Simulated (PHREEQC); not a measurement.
**Hard or scaling water: an equilibrium model**

Solution (46 °C): 0.0141 mol CaCl2, 0.27 mol Na2HPO4 and 0.00021 mol H4SiO4 per kg of water. Closed to the air; pH follows from the charge balance.

The numbers come from PHREEQC with the ion-association model, phreeqc.dat.

Problem. Give the saturation index SI = log(IAP/K) of Hydroxyapatite (Ca5(PO4)3OH), SiO2(a) (SiO2), Halite (NaCl), Quartz (SiO2), Chalcedony (SiO2), before anything precipitates. Which could form?

Solution. Hydroxyapatite +15.64; SiO2(a) -1.07; Halite -3.80; Quartz +0.07; Chalcedony -0.30. Supersaturated: Hydroxyapatite, Quartz. (pH 8.13.)

Caution: at this ionic strength the ion-association model is outside its range; a Pitzer model would be the better tool where its parameters exist. Away from 25 °C the constants follow the database's enthalpies or fits; those with neither stay at their 25 °C values.
